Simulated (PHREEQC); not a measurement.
H3BO3 is added in steps, without added water, to 1 kg of water holding 0.066 mol HF, 0.00019 mol NH4HF2 and 3.2e-05 mol H4SiO4, at 25 °C. O2 is buffered at 0.21 atm. No CO2 enters from the air. Only these solids could form: SiO2(a).

Base run: PHREEQC, ion-association model, wateq4f.dat. Each further column changes one thing. The table gives SiF6-2 (mol/kgw).

```csv
H3BO3 added (mol),base,diluted 5-fold with water,NH4HF2 left out,0.00082 mol/kgw HCl added,no solid may form
0,3.20e-5,___,3.20e-5,3.20e-5,3.20e-5
0.013,3.20e-5,3.55e-6,3.20e-5,3.20e-5,3.20e-5
0.0325,2.68e-5,___,2.67e-5,2.67e-5,2.68e-5
0.052,1.97e-5,6.31e-7,1.95e-5,1.95e-5,1.97e-5
0.065,1.60e-5,___,1.58e-5,1.58e-5,1.60e-5
0.078,1.31e-5,___,1.30e-5,1.30e-5,1.31e-5
0.0975,1.00e-5,___,9.90e-6,9.89e-6,1.00e-5
0.117,7.86e-6,___,7.78e-6,7.77e-6,7.86e-6
0.13,6.80e-6,1.45e-7,6.73e-6,6.72e-6,6.80e-6
```

Problem. Some entries are withheld; supply them.

Solution. 
- 0, diluted 5-fold with water: 6.40e-6
- 0.0325, diluted 5-fold with water: 1.25e-6
- 0.065, diluted 5-fold with water: 4.47e-7
- 0.078, diluted 5-fold with water: 3.35e-7
- 0.0975, diluted 5-fold with water: 2.33e-7
- 0.117, diluted 5-fold with water: 1.73e-7

wateq4f.dat counts part of the HF as a dimer, H2F2, which phreeqc.dat doesn't know; its constant is uncertain. SiF6-2 is the database's only silicon fluoride. Real BF4- forms and hydrolyses slowly; the run takes it at equilibrium.
